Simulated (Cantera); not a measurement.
Input: 1 mol TiN, 0.56 mol H2O, held at 1548 K and 13.3 mbar.

These are equilibrium values from Cantera (NASA tables, ideal gas, pure condensed phases), not measurements of a reactor. Candidate condensed phases: H2O, Ti, TiN, TiO, TiO2, Ti2O3, Ti3O5, Ti4O7; 27 gas species. Mutual solubility and eutectic melting of coexisting phases are not modelled. TiN: taken at fixed stoichiometry. The numbers say what is thermodynamically allowed, not how fast it happens.

Problem. What is the equilibrium state?

Solution. 
```
Item                                     Result
-----------------------------------  ----------
x(H2)                                     0.750
x(N2)                                     0.250
x(H2O)                                 0.000267
x(H)                                   0.000231
n(TiN(s))                             0.627 mol
n(Ti2O3(s))                           0.187 mol
gas amount                           0.7467 mol
log10 activity of Ti3O5(s) (absent)       -0.05
log10 activity of Ti4O7(s) (absent)       -0.49
log10 activity of Ti(β) (absent)          -5.22
```
